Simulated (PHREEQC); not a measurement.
Make-up at 25 °C: 0.01 mol/kgw NH4HF2, 0.0003 mol/kgw H2SiF6 and 3.4e-05 mol/kgw H2SO4. Closed to the air; pH follows from the charge balance.

All values are PHREEQC results (ion-association model, wateq4f.dat), not measurements.

Task: Give the saturation index SI = log(IAP/K) of Chalcedony (SiO2), Quartz (SiO2), before anything precipitates. Which could form?

Result: Chalcedony -5.36; Quartz -4.93. All of them are undersaturated. (pH 3.16.)

SiF6-2 is the database's only silicon fluoride.
